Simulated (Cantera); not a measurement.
# Equilibrium for silicon carbide growth: SiH4 + C3H8 + H2

A closed system holds: 1 mol SiH4, a varied amount of C3H8, 10 mol H2, held at 3100 Pa.

Method: chemical equilibrium by Gibbs-energy minimisation in Cantera with the NASA 1993 tables (ideal gas, pure condensed phases). Candidate condensed phases: C, C6H6, C7H8, C8H18, Si, SiC; 87 gas species. Mutual solubility and eutectic melting of coexisting phases are not modelled. Kinetics and transport are ignored.

Map the stable condensed phases over T = 677, 827, 977, 1127, 1277, 1427, 1577, 1727, 1877, 2027, 2177, 2327 °C and n(C3H8) in mol = 0.0041, 0.006, 0.0087, 0.013, 0.019, 0.028, 0.04, 0.059, 0.087, 0.13, 0.19, 0.28, 0.4.


```
T in °C \ n(C3H8) in mol
         0.0041  0.006 0.0087  0.013  0.019  0.028   0.04  0.059  0.087   0.13   0.19   0.28    0.4
   2327       A      A      A      A      A      A      A      A      A      A      A      A      B
   2177       A      A      A      A      A      A      A      A      C      C      C      C      D
   2027       E      E      E      F      F      F      F      F      F      F      C      C      D
   1877       F      F      F      F      F      F      F      F      F      F      F      F      D
   1727       F      F      F      F      F      F      F      F      F      F      F      F      D
   1577       F      F      F      F      F      F      F      F      F      F      F      F      D
   1427       F      F      F      F      F      F      F      F      F      F      F      F      D
   1277       F      F      F      F      F      F      F      F      F      F      F      F      D
   1127       F      F      F      F      F      F      F      F      F      F      F      F      D
    977       F      F      F      F      F      F      F      F      F      F      F      F      D
    827       F      F      F      F      F      F      F      F      F      F      F      F      D
    677       F      F      F      F      F      F      F      F      F      F      F      F      D
```
A: gas only; B: C; C: SiC; D: C + SiC; E: Si; F: Si + SiC.
